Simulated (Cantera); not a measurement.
Feed: 1 mol acetone, 0.081 mol CO2, 30 mol H2, equilibrated at 165 Torr.

These are equilibrium values from Cantera (NASA tables, ideal gas, pure condensed phases), not measurements of a reactor. Candidate condensed phases: C, C6H6, C7H8, C8H18, H2O; 110 gas species. The feed counts by its element totals alone. Rates play no part. All values below are at 727 °C.

Base state: H2 0.947, CO 0.0319, CH4 0.0188, H2O 0.00262, CO2 0.000127 (mole fractions); condensed: C(graphite).

Task: What changes in the equilibrium state with this change: acetone replaced by CH4?

Result: 
```csv
species,before,after
H2,0.947,0.975
CH4,0.0188,0.0200
CO,0.0319,0.00473
H2O,0.00262,0.000401
CO2,0.000127,2.80e-6
"C(graphite), mol",1.38,0.302
```
